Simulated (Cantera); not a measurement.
**Reactions in the system Ba-N-O**

Standard-state values (1 bar) from the NASA 1993 polynomials, evaluated with Cantera. Values are per mole of reaction as written; species without (g) are pure solids or liquids, kept so even where they would boil at 1 bar.

3 Ba + 2 NO2(g) = 3 BaO + N2O(g)

```csv
T (K),ΔH° (kJ),ΔS° (J/K),ΔG° (kJ),log10 K
1800,-1639.3,-231.8,-1222.0,35.46
1900,-1637.8,-231.0,-1198.9,32.96
2000,-1636.2,-230.2,-1175.8,30.71
2100,-1634.3,-229.3,-1152.8,28.67
2200,-1632.3,-228.3,-1130.0,26.83
```
